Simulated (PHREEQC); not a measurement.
Part of a PHREEQC output (ion-association model, phreeqc.dat) (species under 1e-09 mol/kgw left out):

```
Initial solution 1.

-----------------------------Solution composition------------------------------

	Elements           Molality       Moles

	Na                1.448e-03   1.448e-03
	S(6)              1.400e-03   1.400e-03

----------------------------Description of solution----------------------------

                                       pH  =   2.932      Charge balance
                                       pe  =   4.000
    Specific Conductance (µS/cm,  20°C)  = 602
                        Density (g/cm³)  =   0.99835
                               Volume (L)  =   1.00182
                        Activity of water  =   1.000
                 Ionic strength (mol/kgw)  =   3.971e-03
                       Mass of water (kg)  =   1.000e+00
                 Total alkalinity (eq/kg)  =  -1.352e-03
                       Temperature (°C)  =  20.00
                  Electrical balance (eq)  =  -4.176e-16
 Percent error, 100*(Cat-|An|)/(Cat+|An|)  =  -0.00
                               Iterations  =   6
                                  Total H  = 1.110138e+02
                                  Total O  = 5.551182e+01

----------------------------Distribution of species----------------------------

                                               Log       Log       Log    mole V
   Species          Molality    Activity  Molality  Activity     Gamma  cm³/mol

   H+              1.244e-03   1.170e-03    -2.905    -2.932    -0.027      0.00
   H2O             5.551e+01   9.999e-01     1.744    -0.000     0.000     18.05
Na            1.448e-03
   Na+             1.441e-03   1.348e-03    -2.841    -2.870    -0.029     -1.72
   NaSO4-          6.881e-06   6.441e-06    -5.162    -5.191    -0.029     14.13
S(6)          1.400e-03
   SO4-2           1.285e-03   9.848e-04    -2.891    -3.007    -0.116     13.91
   HSO4-           1.077e-04   1.006e-04    -3.968    -3.997    -0.029     39.94
   NaSO4-          6.881e-06   6.441e-06    -5.162    -5.191    -0.029     14.13

------------------------------Saturation indices-------------------------------

  Phase               SI** log IAP   log K(293 K,   1 atm)

  H2(g)           -13.90    -16.99   -3.09  H2
  H2O(g)           -1.63     -0.00    1.63  H2O
  O2(g)           -57.18    -60.04   -2.85  O2

**For a gas, SI = log10(fugacity). Fugacity = pressure * phi / 1 atm.
  For ideal gases, phi = 1.
```

Question: What share of the S does its main species hold, and what mean charge does dissolved S carry?

Answer: SO4-2 holds 92 % of the S; over all its species the charge per S is -1.92.

Precipitation was switched off in this run. Species that the database lacks are ignored. Rows of some solids may be left out of the saturation table. The pe isn't typed and stays at its default of 4, so the indices of metals, sulfur and redox gases mean little.
